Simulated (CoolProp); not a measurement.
A single-stage vapour-compression cycle with the fluid: evaporating at 207.15 K (dew point), condensing at 276.15 K (bubble point), superheat 2 K, subcooling 8 K, compressor efficiency 0.75, no pressure losses. The same conditions are run with several fluids, on thermodynamics alone (safety and materials aside).

Values from CoolProp's reference Helmholtz-energy equation of state of each fluid (R1234yf: Lemmon 2022; propylene: Lemmon 2013; CH2F2 (R32): Tillner-Roth 1997; CH3F (R41): Lemmon 2006; R1123: Akasaka 2020; ethane: Bücker 2006).

**Question.** Rank R1234yf, propylene, CH2F2 (R32), CH3F (R41), R1123, ethane by cooling COP, highest first.

**Answer.** propylene (1.78), R1234yf (1.73), CH2F2 (R32) (1.70), R1123 (1.69), CH3F (R41) (1.61), ethane (1.57)

```
fluid        pressure ratio  discharge temperature (K)  refrigerating effect (kJ/kg)  volumetric capacity (kJ/m³)
-----------  --------------  -------------------------  ----------------------------  ---------------------------
R1234yf                24.1                      305.9                           127                          122
propylene              15.8                      341.5                           323                          322
CH2F2 (R32)            19.4                      420.3                           299                          422
CH3F (R41)             11.6                      402.6                           335                         1340
R1123                  15.0                      332.0                           148                          567
ethane                 8.64                      337.9                           286                         1580
```
